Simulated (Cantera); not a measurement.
What does this Cantera script print?

```python
import numpy as np
import cantera as ct

gas = ct.Solution("gri30.yaml")
gas.TPX = 373, 27000, {'C2H4': 1, 'O2': 1.88, 'N2': 7.05}
inlet = ct.Reservoir(gas, clone=True)
gas.equilibrate("HP")  # start burning
reactor = ct.IdealGasConstPressureReactor(gas, energy="on", clone=False)
exhaust = ct.Reservoir(gas, clone=True)
tau = [0.16, 0.062, 0.024, 0.0097, 0.0038, 0.0015, 0.0006, 0.00024, 9.5e-05, 3.8e-05, 1.5e-05, 5.9e-06][0]
for a, b in ((inlet, reactor), (reactor, exhaust)):
    ct.MassFlowController(a, b, mdot=lambda t: reactor.mass / tau)
net = ct.ReactorNet([reactor])
show = ['C2H4', 'O2', 'C2H', 'HO2', 'N2O', 'NO']

rows = []
print(f"{'tau/s':>10s}{'T/K':>9s}" + "".join(f"{s:>11s}" for s in show))
for tau in [0.16, 0.062, 0.024, 0.0097, 0.0038, 0.0015, 0.0006, 0.00024, 9.5e-05, 3.8e-05, 1.5e-05, 5.9e-06]:
    net.initial_time = 0.0
    net.advance(30 * tau)
    before = gas.X
    net.advance(40 * tau)
    drift = np.max(np.abs(gas.X - before) / (gas.X + 1e-9))
    rows.append([gas.T, *gas[show].X, drift])
    print(f"{tau:10.3e}{gas.T:9.1f}" + "".join(f"{x:11.3e}" for x in gas[show].X))
```

Output:

```
     tau/s      T/K       C2H4         O2        C2H        HO2        N2O         NO
 1.600e-01   2145.7  2.877e-06  1.072e-04  1.658e-07  1.574e-08  8.425e-09  2.881e-04
 6.200e-02   2132.1  6.061e-06  1.880e-04  3.372e-07  2.489e-08  1.240e-08  3.013e-04
 2.400e-02   2118.4  1.342e-05  3.283e-04  7.148e-07  3.907e-08  1.946e-08  3.020e-04
 9.700e-03   2106.6  3.032e-05  5.802e-04  1.531e-06  6.373e-08  3.211e-08  2.943e-04
 3.800e-03   2094.3  7.435e-05  1.140e-03  3.435e-06  1.259e-07  5.423e-08  2.759e-04
 1.500e-03   2075.4  1.895e-04  2.438e-03  7.314e-06  3.245e-07  7.650e-08  2.377e-04
 6.000e-04   2035.6  5.052e-04  5.533e-03  1.337e-05  1.140e-06  7.096e-08  1.704e-04
 2.400e-04   1932.5  1.644e-03  1.431e-02  1.781e-05  6.635e-06  3.149e-08  7.603e-05
 9.500e-05    373.0  1.007e-01  1.893e-01  2.497e-46 -4.807e-17 -6.929e-22 -9.421e-20
 3.800e-05    373.0  1.007e-01  1.893e-01  1.202e-59  2.898e-21  4.176e-26  5.679e-24
 1.500e-05    373.0  1.007e-01  1.893e-01  6.697e-57  1.831e-22  2.638e-27  3.587e-25
 5.900e-06    373.0  1.007e-01  1.893e-01  2.848e-59  1.156e-23  1.666e-28  2.266e-26
```

Model: GRI-Mech 3.0 (53 species, 325 reactions), integrated in Cantera. GRI-Mech 3.0 was tuned for natural gas; its chemistry of ethylene as a main component is partial and can be far from experiment.
